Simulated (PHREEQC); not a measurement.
**Silver or lead bath**

Solution (20 °C): 0.00032 mol/kgw PbCl2, 0.071 mol/kgw NaCl and 0.0027 mol/kgw Cu(NO3)2. Closed to the air; pH follows from the charge balance.

Equilibrium calculation in PHREEQC: ion-association model, wateq4f.dat.

Give the saturation index SI = log(IAP/K) of Halite (NaCl), Cu(OH)2 (Cu(OH)2), Tenorite (CuO), before anything precipitates. Which could form?

Halite -4.07; Cu(OH)2 -1.39; Tenorite -0.37. All of them are undersaturated. (pH 5.20.)
